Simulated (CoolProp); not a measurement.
A simple Rankine cycle with CF3OCH3 (HFE-143m): condensing at 324.15 K, boiler at 2.85 MPa, turbine inlet 405.4 K, turbine efficiency 0.6, pump efficiency 0.7, no recuperator. Each further row changes one setting.

Values from CoolProp's reference Helmholtz-energy equation of state, Akasaka 2012.

| case | thermal efficiency (%) | net work (kJ/kg) | heat in (kJ/kg) | turbine exit temperature (K) | volume ratio over the turbine |
|---|---|---|---|---|---|
| as stated | 5.1 | 11.6 | 225 | 375.1 | 2.69 |
| condensing temperature 316.15 K | 6.1 | 14.5 | 237 | 369.8 | 3.32 |
| boiler pressure 1.99 MPa | 3.4 | 8.01 | 238 | 389.2 | 1.78 |
| turbine efficiency 0.5 | 4.1 | 9.23 | 225 | 377.1 | 2.71 |
